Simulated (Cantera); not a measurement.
Predominance diagram of Cr at 825 K against the partial pressures of O2 and N2 (log10, bar). Standard-state values (1 bar) from the NASA 1993 polynomials, evaluated with Cantera. Candidates: Cr(s), CrN(s), Cr2N(s), Cr2O3(s). Only these pure phases compete in this equilibrium. 

Problem. Which phase is stable at these pairs, and which metal-bearing vapour leads over it? (-42.3, -13.5); (-42.3, -9.6); (0, 0); (-49, -1.9); (-13.4, -17.3); (-42.3, -25); (-17.8, -11.5)

Solution. 
| log p(O2) | log p(N2) | phase | chief vapour | log p (bar) |
|---|---|---|---|---|
| -42.3 | -13.5 | Cr(s) | Cr | -17.4 |
| -42.3 | -9.6 | Cr(s) | Cr | -17.4 |
| 0 | 0 | Cr2O3(s) | CrO3 | -13.9 |
| -49 | -1.9 | CrN(s) | Cr | -19.8 |
| -13.4 | -17.3 | Cr2O3(s) | CrO3 | -24.0 |
| -42.3 | -25 | Cr(s) | Cr | -17.4 |
| -17.8 | -11.5 | Cr2O3(s) | CrO2 | -26.7 |
